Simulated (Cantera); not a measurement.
An adiabatic, constant-pressure homogeneous reactor starts with C₂H₄ : O₂ : N₂ = 1 : 1.36 : 5.13 (molar parts), equivalence ratio 2.2, at 1400 K and 220000 Pa. Integrator tolerance rtol = 1e-08.

Model: GRI-Mech 3.0 (53 species, 325 reactions), integrated in Cantera. GRI-Mech 3.0 was tuned for natural gas; its chemistry of ethylene as a main component is partial and can be far from experiment.

Question: What does this change do: initial temperature 1400 to 1748 K?

Answer: 
| quantity | before | after |
|---|---|---|
| time of steepest temperature rise | 25.9 µs | 6.48 µs |
| temperature at 0.500 s | 2641 K | 2866 K |
| equilibrium temperature | 2641 K | 2866 K |
| x(C₂H₄) at 0.500 s | <1e-12 (gas-phase equilibrium <1e-12) | <1e-12 (gas-phase equilibrium <1e-12) |
| x(O₂) at 0.500 s | 1.10e-5 (gas-phase equilibrium 1.10e-5) | 6.74e-5 (gas-phase equilibrium 6.74e-5) |
| x(CH₂) at 0.500 s | 1.80e-11 (gas-phase equilibrium 1.95e-11) | 4.23e-11 (gas-phase equilibrium 4.45e-11) |
| x(NO) at 0.500 s | 0.000177 (gas-phase equilibrium 0.000177) | 0.000606 (gas-phase equilibrium 0.000606) |
| x(NO₂) at 0.500 s | 1.47e-9 (gas-phase equilibrium 1.47e-9) | 1.03e-8 (gas-phase equilibrium 1.03e-8) |
